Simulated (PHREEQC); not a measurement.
Part of a PHREEQC output (ion-association model, phreeqc.dat) (species under 1e-09 mol/kgw left out):

```
Initial solution 1.

-----------------------------Solution composition------------------------------

	Elements           Molality       Moles

	F                 2.040e-02   2.040e-02
	Si                3.400e-03   3.400e-03

----------------------------Description of solution----------------------------

                                       pH  =   2.357      Charge balance
                                       pe  =   4.000
    Specific Conductance (µS/cm,  60°C)  = 3055
                        Density (g/cm³)  =   0.98352
                               Volume (L)  =   1.01735
                        Activity of water  =   1.000
                 Ionic strength (mol/kgw)  =   6.848e-03
                       Mass of water (kg)  =   1.000e+00
                 Total alkalinity (eq/kg)  =  -2.040e-02
                       Temperature (°C)  =  60.00
                  Electrical balance (eq)  =   7.599e-13
 Percent error, 100*(Cat-|An|)/(Cat+|An|)  =   0.00
                               Iterations  =  14
                                  Total H  = 1.110299e+02
                                  Total O  = 5.551155e+01

----------------------------Distribution of species----------------------------

                                               Log       Log       Log    mole V
   Species          Molality    Activity  Molality  Activity     Gamma  cm³/mol

   H+              4.781e-03   4.399e-03    -2.321    -2.357    -0.036      0.00
   H2O             5.551e+01   9.997e-01     1.744    -0.000     0.000     18.32
F             2.040e-02
   HF              7.329e-03   7.340e-03    -2.135    -2.134     0.001     13.56
   SiF6-2          2.068e-03   1.435e-03    -2.685    -2.843    -0.159     43.16
   F-              6.254e-04   5.688e-04    -3.204    -3.245    -0.041     -1.73
   HF2-            2.015e-05   1.835e-05    -4.696    -4.736    -0.041     22.67
Si            3.400e-03
   SiF6-2          2.068e-03   1.435e-03    -2.685    -2.843    -0.159     43.16
   H4SiO4          1.332e-03   1.334e-03    -2.875    -2.875     0.001     50.07

------------------------------Saturation indices-------------------------------

  Phase               SI** log IAP   log K(333 K,   1 atm)

  Chalcedony        0.31     -2.87   -3.19  SiO2
  H2(g)           -12.86    -16.00   -3.14  H2
  H2O(g)           -0.71     -0.00    0.71  H2O
  O2(g)           -47.21    -50.27   -3.06  O2
  Quartz            0.64     -2.87   -3.52  SiO2
  SiO2(a)          -0.42     -2.87   -2.45  SiO2

**For a gas, SI = log10(fugacity). Fugacity = pressure * phi / 1 atm.
  For ideal gases, phi = 1.
```

**Question.** What share of the Si does its main species hold, and what mean charge does dissolved Si carry?

**Answer.** SiF6-2 holds 61 % of the Si; over all its species the charge per Si is -1.22.

Precipitation was switched off in this run. The solution is supersaturated, for example in Quartz (slow to form), Chalcedony (slow to form), so a real one may precipitate; this is no full list. Species that the database lacks are ignored. Constants without temperature data keep their 25 °C values here. SiF6-2 is the database's only silicon fluoride. Rows of some solids may be left out of the saturation table. The pe isn't typed and stays at its default of 4, so the indices of metals, sulfur and redox gases mean little. The printed conductance leaves out ions that have no diffusion coefficient in the database. Solids whose constants lack an enthalpy keep their 25 °C log K in the table.
